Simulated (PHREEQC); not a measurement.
A made-up water analysis in mmol/kgw, 20 °C, pH 5.78, pe -1.5:

```
constituent           mmol/kgw
--------------------  --------
Na                      0.0406
K                     0.000511
Ca                      0.0215
Mg                     0.00834
Cl                      0.0373
S(6)                    0.0208
Alkalinity (meq/kgw)    0.0221
B                     1.36e-05
Sr                    0.000342
N(-3)                 0.000212
Ba                    2.82e-05
Li                    3.24e-05
Si                    1.24e-05
```

Valence states are taken as typed.

Computed with PHREEQC (ion-association model, phreeqc.dat).

### Question
Give the saturation index SI = log(IAP/K) of Quartz (SiO2), Gypsum (CaSO4:2H2O), before anything precipitates. Which could form?

### Answer
Quartz -3.85; Gypsum -4.82. All of them are undersaturated. (pH 5.78.)

A positive SI says that a solid can form, not how fast.
